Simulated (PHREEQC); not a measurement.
MgCl2 is added in steps, without added water, to 1 kg of water holding 0.018 mol KOH, 0.00036 mol Na2SiO3 and 0.13 mol (CH3)4NCl, at 25 °C. Oxygen is held at 0.21 atm. CO2 from the air is kept out. Only these solids could form: Brucite, Chalcedony, Halite.

Base run: PHREEQC, ion-association model, wateq4f.dat. Each further column changes one thing. The table gives H2SiO4-2 (mol/kgw).

```
MgCl2 added (mol)     base  Na2SiO3 from 0.00036 to 0.0018 mol/kgw  (CH3)4NCl from 0.13 to 0.013 mol/kgw  diluted 2-fold with water  no solid may form
-----------------  -------  --------------------------------------  ------------------------------------  -------------------------  -----------------
0                  5.94e-5                                0.000314                               5.13e-5                    1.50e-5            5.94e-5
0.02031            1.12e-7                                 1.80e-7                               6.83e-8                    3.49e-8            3.03e-5
0.03656            6.19e-8                                 7.66e-8                               4.29e-8                          …            1.96e-5
0.05688            4.41e-8                                 4.87e-8                               3.36e-8                    1.80e-8                  …
0.07312            3.72e-8                                 3.90e-8                               2.98e-8                    1.58e-8            1.09e-5
0.09344            3.14e-8                                 3.18e-8                               2.64e-8                          …            8.86e-6
0.1097             2.77e-8                                 2.81e-8                               2.40e-8                    1.30e-8                  …
0.13               2.43e-8                                       …                               2.17e-8                    1.20e-8            6.67e-6
```

What belongs in the gaps?


- 0.03656, diluted 2-fold with water: 2.32e-8
- 0.05688, no solid may form: 1.35e-5
- 0.09344, diluted 2-fold with water: 1.40e-8
- 0.1097, no solid may form: 7.72e-6
- 0.13, Na2SiO3 from 0.00036 to 0.0018 mol/kgw: 2.46e-8

(CH3)4N+ isn't in the database: it is added as a free cation with an ion size of 4 Å. In at least one series the solution becomes supersaturated in solids that the run did not let form, among them Brucite.
